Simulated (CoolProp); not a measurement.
A single-stage vapour-compression cycle with the fluid: evaporating at 212.15 K (dew point), condensing at 280.15 K (bubble point), superheat 8 K, subcooling 0 K, compressor efficiency 0.8, no pressure losses. The same conditions are run with several fluids, on thermodynamics alone (safety and materials aside).

Model: reference Helmholtz-energy equation of state of each fluid (ammonia: Gao 2020; R507A: Lemmon 2003; R1234yf: Lemmon 2022; R407C: Lemmon 2003; R115: Lemmon 2016; ethane: Bücker 2006), in CoolProp. Blends and air are pseudo-pure fits.

```csv
fluid,cooling COP,pressure ratio,discharge temperature (K),refrigerating effect (kJ/kg),volumetric capacity (kJ/m³)
ammonia,1.75,…,…,1160,222
R507A,1.74,16.0,318.9,123,330
R1234yf,…,20.1,308.4,119,149
R407C,1.61,27.3,359.6,171,212
R115,…,…,295.4,72.5,212
ethane,1.54,7.74,340.0,…,1660
```

**Question.** Complete the blanks.

**Answer.** 
- ammonia, pressure ratio: 27.1
- ammonia, discharge temperature (K): 519.1
- R1234yf, cooling COP: 1.77
- R115, cooling COP: 1.65
- R115, pressure ratio: 16.1
- ethane, refrigerating effect (kJ/kg): 258
